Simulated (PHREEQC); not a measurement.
PHREEQC input (ion-association model, wateq4f.dat):

```
SOLUTION 1
  temp 25
  units mol/kgw
  pH 7 charge
  As(3) 0.0052
  Na 0.0073
  C(4) 0.0021
END
```

Output (species under 1e-12 mol/kgw left out):

```
Initial solution 1.

-----------------------------Solution composition------------------------------

	Elements           Molality       Moles

	As(3)             5.200e-03   5.200e-03
	C(4)              2.100e-03   2.100e-03
	Na                7.300e-03   7.300e-03

----------------------------Description of solution----------------------------

                                       pH  =   9.867      Charge balance
                                       pe  =   4.000
                        Activity of water  =   1.000
                 Ionic strength (mol/kgw)  =   7.869e-03
                       Mass of water (kg)  =   1.000e+00
                 Total alkalinity (eq/kg)  =   7.300e-03
                       Total CO2 (mol/kg)  =   2.100e-03
                       Temperature (°C)  =  25.00
                  Electrical balance (eq)  =   6.086e-17
 Percent error, 100*(Cat-|An|)/(Cat+|An|)  =   0.00
                               Iterations  =   7
                                  Total H  = 1.110251e+02
                                  Total O  = 5.552820e+01

----------------------------Distribution of species----------------------------

                                               Log       Log       Log    mole V
   Species          Molality    Activity  Molality  Activity     Gamma  cm³/mol

   OH-             8.089e-05   7.360e-05    -4.092    -4.133    -0.041     (0)
   H+              1.477e-10   1.360e-10    -9.831    -9.867    -0.036      0.00
   H2O             5.551e+01   9.998e-01     1.744    -0.000     0.000     18.07
As(3)         5.200e-03
   H2AsO3-         4.426e-03   4.034e-03    -2.354    -2.394    -0.040     (0)
   H3AsO3          7.734e-04   7.748e-04    -3.112    -3.111     0.001     (0)
   HAsO3-2         8.583e-08   5.918e-08    -7.066    -7.228    -0.161     (0)
C(4)          2.100e-03
   HCO3-           1.402e-03   1.281e-03    -2.853    -2.892    -0.039     (0)
   CO3-2           6.334e-04   4.419e-04    -3.198    -3.355    -0.156     (0)
   NaCO3-          5.942e-05   5.431e-05    -4.226    -4.265    -0.039     (0)
   NaHCO3          4.747e-06   4.756e-06    -5.324    -5.323     0.001     (0)
   CO2             3.912e-07   3.919e-07    -6.408    -6.407     0.001     (0)
Na            7.300e-03
   Na+             7.236e-03   6.600e-03    -2.141    -2.180    -0.040     (0)
   NaCO3-          5.942e-05   5.431e-05    -4.226    -4.265    -0.039     (0)
   NaHCO3          4.747e-06   4.756e-06    -5.324    -5.323     0.001     (0)

------------------------------Saturation indices-------------------------------

  Phase               SI** log IAP   log K(298 K,   1 atm)

  Arsenolite       -4.84     -6.22   -1.38  As2O3
  As_native       -32.18    -44.71  -12.53  As
  Claudetite       -4.88     -6.22   -1.34  As2O3
  CO2(g)           -4.94     -6.41   -1.47  CO2
  H2(g)           -27.73    -30.88   -3.15  H2
  H2O(g)           -1.51     -0.00    1.51  H2O
  Nahcolite        -4.52     -5.07   -0.55  NaHCO3
  Natron           -6.41     -7.72   -1.31  Na2CO3:10H2O
  O2(g)           -27.72    -30.61   -2.89  O2
  Thermonatrite    -7.84     -7.72    0.12  Na2CO3:H2O
  Trona           -11.99    -12.79   -0.80  NaHCO3:Na2CO3:2H2O

**For a gas, SI = log10(fugacity). Fugacity = pressure * phi / 1 atm.
  For ideal gases, phi = 1.
```

Precipitation was switched off in this run. Rows of some solids may be left out of the saturation table. The pe isn't typed and stays at its default of 4, so the indices of metals, sulfur and redox gases mean little.
